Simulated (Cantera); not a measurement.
**Ignition delay**

Mixture: 6.49 % C2H4, 26.0 % O2, 67.5 % N2, at 5.00 bar, adiabatic and at constant pressure. Ignition delay is the time to a rise of 400 K.

Computed with Cantera and GRI-Mech 3.0 (53 species, 325 reactions). GRI-Mech 3.0 was tuned for natural gas; its chemistry of ethylene as a main component is partial and can be far from experiment. Where the delays flatten at high temperature, the 400 K rule measures the pace of heat release, not the induction time.

```tsv
T0 (K)	delay (ms)
1150	2.15
1225	0.329
1300	0.0647
1375	0.0208
1450	0.0107
1525	0.00675
1600	0.00473
1675	0.00353
1750	0.00274
1825	0.00220
```

```
Item                                                   Result
--------------------------------------------------  ---------
apparent activation energy between 1675 and 1825 K  80 kJ/mol
```
